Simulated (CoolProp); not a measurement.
A simple Rankine cycle with acetone: condensing at 332.15 K, boiler at 0.63 MPa, turbine inlet 544.9 K, turbine efficiency 0.7, pump efficiency 0.8, no recuperator. Each further row changes one setting.

Values from CoolProp's reference Helmholtz-energy equation of state, Lemmon 2006. It is a short technical equation, of lower accuracy than the large ones.

| case | thermal efficiency (%) | net work (kJ/kg) | heat in (kJ/kg) | turbine exit temperature (K) | volume ratio over the turbine |
|---|---|---|---|---|---|
| as stated | 9.9 | 85.2 | 858 | 495.3 | 5.29 |
| condensing temperature 324.15 K | 11.2 | 98.0 | 876 | 488.0 | 6.88 |
| boiler pressure 0.441 MPa | 8.0 | 69.2 | 862 | 505.8 | 3.73 |
| turbine efficiency 0.6 | 8.5 | 72.9 | 858 | 501.8 | 5.36 |
